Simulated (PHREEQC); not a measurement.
Dissolve 0.0058 mol/kgw Na2SeO3, 5e-05 mol/kgw H3PO4 and 0.00017 mol/kgw NaCl at 49 °C. Closed to the air; pH follows from the charge balance.

Equilibrium calculation in PHREEQC: ion-association model, wateq4f.dat.

Each row changes one thing in this solution. This is a speciation only: nothing precipitates in the calculation.

```
case                                     pH  ionic strength (mol/kgw)  SeO3-2 (mol/kgw)  HSeO3- (mol/kgw)  NaHPO4- (mol/kgw)  PO4-3 (mol/kgw)
-------------------------------------  ----  ------------------------  ----------------  ----------------  -----------------  ---------------
as made                                9.57                    0.0173           0.00549          0.000312            6.59e-7          2.46e-7
NaCl from 0.00017 to 1.7e-05 mol/kgw   9.57                    0.0171           0.00549          0.000313            6.52e-7          2.46e-7
NaCl from 0.00017 to 0.000187 mol/kgw  9.57                    0.0173           0.00549          0.000312            6.59e-7          2.46e-7
0.0056 mol/kgw CO2 added               7.33                    0.0123          0.000512           0.00529            4.86e-7         9.05e-10
NaCl left out                          9.57                    0.0171           0.00549          0.000313            6.51e-7          2.46e-7
Na2SeO3 from 0.0058 to 0.0087 mol/kgw  9.65                       [?]               [?]          0.000364                [?]              [?]
```

### Question
Complete the blanks.

### Answer

- Na2SeO3 from 0.0058 to 0.0087 mol/kgw, ionic strength (mol/kgw): 0.0260
- Na2SeO3 from 0.0058 to 0.0087 mol/kgw, SeO3-2 (mol/kgw): 0.00834
- Na2SeO3 from 0.0058 to 0.0087 mol/kgw, NaHPO4- (mol/kgw): 8.89e-7
- Na2SeO3 from 0.0058 to 0.0087 mol/kgw, PO4-3 (mol/kgw): 3.34e-7

Species that the database lacks are ignored. H3PO4, which wateq4f.dat lacks, is added to it with the constant of phreeqc.dat. At this temperature some constants are extrapolated from 25 °C, and those without enthalpy data are left unchanged.
